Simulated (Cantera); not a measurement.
Input (Python, Cantera) and output of one run.

```python
import numpy as np
import cantera as ct

gas_names = """
    F FO FO2 F2 F2O FS2F,fluorodisu H HF HOF HO2 HSO3F H2 H2F2 H2O H2O2 H2S H2SO4 H3F3 H4F4 H5F5 H6F6
    H7F7 O OH O2 O3 S SF SF2 SF3 SF4 SF5 SF6 SH SO SOF2 SO2 SO2F2 SO3 S2 S2F2,thiothiony S2O S8
""".split()
cond_names = """
    H2O(s) H2O(L) H2SO4(L) S(cr1) S(cr2) S(L)
""".split()


def load(file, names, dense=False):
    # The tables refer to 1 bar. Condensed volumes are neglected.
    table = {s.name: s for s in ct.Species.list_from_file(file)}
    out = []
    for n in names:
        d = dict(table[n].input_data)
        d["thermo"] = dict(d["thermo"], **{"reference-pressure": 1e5})
        if dense:
            d["equation-of-state"] = {"model": "constant-volume", "density": "1e6 g/cm^3"}
        out.append(ct.Species.from_dict(d))
    return out


gas = ct.Solution(thermo="ideal-gas", species=load("nasa_gas.yaml", gas_names))
cond = {s.name: ct.Solution(thermo="fixed-stoichiometry", species=[s], name=s.name)
        for s in load("nasa_condensed.yaml", cond_names, dense=True)}
atoms = {
    'SF6': {'S': 1, 'F': 6},
    'O2': {'O': 2},
    'H2': {'H': 2},
}
top_T = {}  # K; cautious upper limits of use, not melting points


def equilibrate(T, P, feed):
    n = {}
    for name, mol in feed.items():
        for a, k in atoms[name].items():
            n[a] = n.get(a, 0.0) + k * mol
    gas.TPX = T, P, n
    mass = sum(n.values()) * gas.mean_molecular_weight
    gas.equilibrate("TP")
    valid = [c for c in cond.values() if c.min_temp <= T <= top_T.get(c.name, c.max_temp)]
    mix = ct.Mixture([(gas, mass / gas.mean_molecular_weight)] + [(c, 0.0) for c in valid])
    mix.T, mix.P = T, P
    mix.equilibrate("TP", solver="vcs", rtol=1e-11, max_steps=5000)
    return mix


results = []
T = 2573  # K
P = 13332.2  # Pa
for m in [1.1, 1.8, 2.5, 3.2, 3.9, 4.6, 5.3]:
    feed = {'SF6': 1, 'O2': 0.024, 'H2': m}  # mol
    mix = equilibrate(T, P, feed)
    results.append((T, P, feed, dict(zip(mix.species_names, mix.species_moles))))

top = {s: max(r[3][s] / sum(r[3][g] for g in gas_names) for r in results) for s in gas_names}
cols = sorted((s for s in top if top[s] > 1e-05), key=lambda s: -top[s])[:5]
seen = [c for c in cond_names if any(r[3].get(c, 0) > 1e-12 for r in results)]
print("log10 of partial pressures in bar; condensed amounts in mol")
print(f"{'n(H2)':>10s}" + "".join(f"{s[:9]:>10s}" for s in cols + seen))
for T, P, feed, n in results:
    ng = sum(n[g] for g in gas_names)
    print(f"{feed['H2']:10.4g}" + "".join(f"{np.log10(max(n[s] / ng * P / 1e5, 1e-99)):10.3f}" for s in cols)
          + "".join(f"{n.get(c, 0):10.4g}" for c in seen))
```

Output:

```
log10 of partial pressures in bar; condensed amounts in mol
     n(H2)        HF         F        H2        S2         H
       1.1    -1.333    -1.152    -8.489    -2.346    -5.709
       1.8    -1.130    -1.356    -7.676    -2.258    -5.302
       2.5    -0.995    -1.734    -6.649    -2.189    -4.789
       3.2    -0.936    -3.705    -2.590    -2.188    -2.759
       3.9    -0.981    -4.094    -1.902    -2.265    -2.415
       4.6    -1.021    -4.249    -1.671    -2.330    -2.300
       5.3    -1.058    -4.352    -1.539    -2.388    -2.234
```

These are equilibrium values from Cantera (NASA tables, ideal gas, pure condensed phases), not measurements of a reactor. The tables' values for S2F2 (SSF2), SF3, SOF2, FS2F (FSSF) are old estimates; treat these amounts as uncertain.
